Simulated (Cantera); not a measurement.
## Reactions in the system N-O-V

Source: NASA polynomial tables (part measured, part estimated), evaluated in Cantera. Values are per mole of reaction as written; species without (g) are pure solids or liquids, kept so even where they would boil at 1 bar. VN, VO: taken at fixed stoichiometry.

N₂O(g) + VN → 3 N(g) + VO

```tsv
T (K)	ΔH° (kJ)	ΔS° (J/K)	ΔG° (kJ)	log10 K
300	1121.9	241.9	1049.3	-182.69
1200	1138.3	270.0	814.3	-35.45
1300	1139.6	271.0	787.3	-31.63
1400	1140.9	272.0	760.1	-28.36
1500	1142.1	272.8	732.9	-25.52
1600	1143.4	273.7	705.5	-23.03
1700	1144.7	274.4	678.1	-20.84
1800	1145.9	275.1	650.7	-18.88
1900	1147.2	275.8	623.1	-17.13
2000	1148.5	276.5	595.5	-15.55
```

3 N₂O(g) + 3 V₂O₄ → 5 O₃(g) + 6 VN

```json
[
 {"T (K)": "300", "ΔH° (kJ)": "3442.8", "ΔS° (J/K)": "447.9", "ΔG° (kJ)": "3308.4", "log10 K": "-576.04", "condensed phases": "V₂O₄(s), VN(s)"},
 {"T (K)": "1200", "ΔH° (kJ)": "3371.5", "ΔS° (J/K)": "299.9", "ΔG° (kJ)": "3011.6", "log10 K": "-131.09", "condensed phases": "V₂O₄(s), VN(s)"},
 {"T (K)": "1300", "ΔH° (kJ)": "3366.3", "ΔS° (J/K)": "295.8", "ΔG° (kJ)": "2981.8", "log10 K": "-119.81", "condensed phases": "V₂O₄(s), VN(s)"},
 {"T (K)": "1400", "ΔH° (kJ)": "3361.4", "ΔS° (J/K)": "292.1", "ΔG° (kJ)": "2952.4", "log10 K": "-110.15", "condensed phases": "V₂O₄(s), VN(s)"},
 {"T (K)": "1500", "ΔH° (kJ)": "3356.8", "ΔS° (J/K)": "288.9", "ΔG° (kJ)": "2923.4", "log10 K": "-101.80", "condensed phases": "V₂O₄(s), VN(s)"},
 {"T (K)": "1600", "ΔH° (kJ)": "3352.8", "ΔS° (J/K)": "286.3", "ΔG° (kJ)": "2894.6", "log10 K": "-94.50", "condensed phases": "V₂O₄(s), VN(s)"},
 {"T (K)": "1700", "ΔH° (kJ)": "3349.4", "ΔS° (J/K)": "284.3", "ΔG° (kJ)": "2866.1", "log10 K": "-88.06", "condensed phases": "V₂O₄(s), VN(s)"},
 {"T (K)": "1800", "ΔH° (kJ)": "3347.0", "ΔS° (J/K)": "282.9", "ΔG° (kJ)": "2837.7", "log10 K": "-82.35", "condensed phases": "V₂O₄(s), VN(s)"},
 {"T (K)": "1900", "ΔH° (kJ)": "3000.7", "ΔS° (J/K)": "92.5", "ΔG° (kJ)": "2825.0", "log10 K": "-77.66", "condensed phases": "V₂O₄(l), VN(s)"},
 {"T (K)": "2000", "ΔH° (kJ)": "2990.2", "ΔS° (J/K)": "87.1", "ΔG° (kJ)": "2816.1", "log10 K": "-73.55", "condensed phases": "V₂O₄(l), VN(s)"}
]
```
